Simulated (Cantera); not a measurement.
Feed: 1 mol TiN, 0.53 mol H2O, 78 mol N2, equilibrated at 1.00 Torr.

These are equilibrium values from Cantera (NASA tables, ideal gas, pure condensed phases), not measurements of a reactor. Candidate condensed phases: H2O, Ti, TiN, TiO, TiO2, Ti2O3, Ti3O5, Ti4O7; 27 gas species. Mutual solubility and eutectic melting of coexisting phases are not modelled. TiN: taken at fixed stoichiometry. The numbers say what is thermodynamically allowed, not how fast it happens.

**Question.** At 1500 °C, list the 3 most abundant gas species with their mole fractions, and the condensed phases.

**Answer.** N2 0.993, H2 0.00642, H 0.000624. Condensed: TiN(s) + Ti2O3(s).
